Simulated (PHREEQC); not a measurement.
Part of a PHREEQC output (Pitzer model, pitzer.dat) (species under 1e-09 mol/kgw left out):

```
Initial solution 1.

-----------------------------Solution composition------------------------------

	Elements           Molality       Moles

	Cl                8.000e-03   8.000e-03
	Li                8.000e-03   8.000e-03
	Mn                1.200e-04   1.200e-04
	S(6)              4.512e-02   4.512e-02

----------------------------Description of solution----------------------------

                                       pH  =   1.385      Charge balance
                                       pe  =   4.000
    Specific Conductance (µS/cm,  70°C)  = 40446
                        Density (g/cm³)  =   0.98066
                               Volume (L)  =   1.02459
                        Activity of water  =   0.998
                 Ionic strength (mol/kgw)  =   6.625e-02
                       Mass of water (kg)  =   1.000e+00
                 Total alkalinity (eq/kg)  =  -9.000e-02
                       Temperature (°C)  =  70.00
                  Electrical balance (eq)  =   1.014e-11
 Percent error, 100*(Cat-|An|)/(Cat+|An|)  =   0.00
                               Iterations  =  16
                         Gamma iterations  =   4
                      Osmotic coefficient  =   0.92214
                         Density of water  =   0.97776
                                  Total H  = 1.111024e+02
                                  Total O  = 5.568670e+01

----------------------------Distribution of species----------------------------

                                                    MacInnes  MacInnes
                                MacInnes       Log       Log       Log    mole V
   Species          Molality    Activity  Molality  Activity     Gamma  cm³/mol

   H+              5.138e-02   4.124e-02    -1.289    -1.385    -0.096      0.00
   H2O             5.551e+01   9.981e-01     1.744    -0.001     0.000     18.43
Cl            8.000e-03
   Cl-             8.000e-03   6.267e-03    -2.097    -2.203    -0.106     18.08
Li            8.000e-03
   Li+             8.000e-03   6.215e-03    -2.097    -2.207    -0.110     -2.09
Mn            1.200e-04
   Mn+2            1.200e-04   3.619e-05    -3.921    -4.441    -0.521    -18.91
S(6)          4.512e-02
   HSO4-           3.862e-02   3.076e-02    -1.413    -1.512    -0.099     41.69
   SO4-2           6.503e-03   2.058e-03    -2.187    -2.686    -0.500     16.33

------------------------------Saturation indices-------------------------------

  Phase               SI** log IAP   log K(343 K,   1 atm)

  H2O(g)           -0.52     -0.00    0.51  H2O

**For a gas, SI = log10(fugacity). Fugacity = pressure * phi / 1 atm.
  For ideal gases, phi = 1.
```

Question: What share of the S does its main species hold, and what mean charge does dissolved S carry?

Answer: HSO4- holds 86 % of the S; over all its species the charge per S is -1.14.

This is a speciation only: nothing precipitates in the calculation. Constants without temperature data keep their 25 °C values here. Rows of some solids may be left out of the saturation table. The pe isn't typed and stays at its default of 4, so the indices of metals, sulfur and redox gases mean little. Solids whose constants lack an enthalpy keep their 25 °C log K in the table.
